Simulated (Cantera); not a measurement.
Reactions in the system B-H-N-O

Source: NASA polynomial tables (part measured, part estimated), evaluated in Cantera. Values are per mole of reaction as written; species without (g) are pure solids or liquids, kept so even where they would boil at 1 bar.

5 H2(g) + 6 B2O3 + 2 NO(g) = 10 HBO2(g) + 2 BN

```
T (K)  ΔH° (kJ)  ΔS° (J/K)  ΔG° (kJ)  log10 K
-----  --------  ---------  --------  -------
1800      897.1      486.4      21.6    -0.63
1950      873.1      473.6     -50.4     1.35
2100      850.0      462.2    -120.6     3.00
2250      827.6      451.9    -189.1     4.39
2400      805.7      442.4    -256.2     5.58
2550      784.1      433.7    -321.9     6.59
```
